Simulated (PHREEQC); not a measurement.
Part of a PHREEQC output (ion-association model, phreeqc.dat) (species under 1e-09 mol/kgw left out):

```
Initial solution 1.

-----------------------------Solution composition------------------------------

	Elements           Molality       Moles

	Cl                4.800e-03   4.800e-03
	F                 5.300e-06   5.300e-06
	Fe(2)             2.400e-03   2.400e-03
	Li                5.300e-06   5.300e-06

----------------------------Description of solution----------------------------

                                       pH  =   6.213      Charge balance
                                       pe  =   4.000
    Specific Conductance (µS/cm,  20°C)  = 508
                        Density (g/cm³)  =   0.99847
                               Volume (L)  =   1.00183
                        Activity of water  =   1.000
                 Ionic strength (mol/kgw)  =   7.182e-03
                       Mass of water (kg)  =   1.000e+00
                 Total alkalinity (eq/kg)  =   7.255e-18
                       Temperature (°C)  =  20.00
                  Electrical balance (eq)  =   2.173e-16
 Percent error, 100*(Cat-|An|)/(Cat+|An|)  =   0.00
                               Iterations  =   5
                                  Total H  = 1.110124e+02
                                  Total O  = 5.550622e+01

----------------------------Distribution of species----------------------------

                                               Log       Log       Log    mole V
   Species          Molality    Activity  Molality  Activity     Gamma  cm³/mol

   H+              6.632e-07   6.129e-07    -6.178    -6.213    -0.034      0.00
   OH-             1.222e-08   1.117e-08    -7.913    -7.952    -0.039     -4.27
   H2O             5.551e+01   9.999e-01     1.744    -0.000     0.000     18.05
Cl            4.800e-03
   Cl-             4.789e-03   4.379e-03    -2.320    -2.359    -0.039     17.95
   FeCl+           1.124e-05   1.029e-05    -4.949    -4.988    -0.038     (0)
F             5.300e-06
   F-              5.207e-06   4.760e-06    -5.283    -5.322    -0.039     -1.34
   FeF+            8.852e-08   8.103e-08    -7.053    -7.091    -0.038     (0)
   HF              3.995e-09   4.002e-09    -8.398    -8.398     0.001     12.26
Fe(2)         2.400e-03
   Fe+2            2.388e-03   1.702e-03    -2.622    -2.769    -0.147    -22.31
   FeCl+           1.124e-05   1.029e-05    -4.949    -4.988    -0.038     (0)
   FeOH+           6.550e-07   6.006e-07    -6.184    -6.221    -0.038     (0)
   FeF+            8.852e-08   8.103e-08    -7.053    -7.091    -0.038     (0)
Li            5.300e-06
   Li+             5.300e-06   4.870e-06    -5.276    -5.312    -0.037     -1.22

------------------------------Saturation indices-------------------------------

  Phase               SI** log IAP   log K(293 K,   1 atm)

  H2(g)           -20.47    -23.55   -3.09  H2
  H2O(g)           -1.63     -0.00    1.63  H2O
  O2(g)           -44.06    -46.91   -2.85  O2

**For a gas, SI = log10(fugacity). Fugacity = pressure * phi / 1 atm.
  For ideal gases, phi = 1.
```

Task: What share of the F does its main species hold, and what mean charge does dissolved F carry?

Result: F- holds 98 % of the F; over all its species the charge per F is -0.97.

No solid was allowed to form. Fluoro complexes past AlF4- and FeF3 are missing from the database. Rows of some solids may be left out of the saturation table. The pe isn't typed and stays at its default of 4, so the indices of metals, sulfur and redox gases mean little.
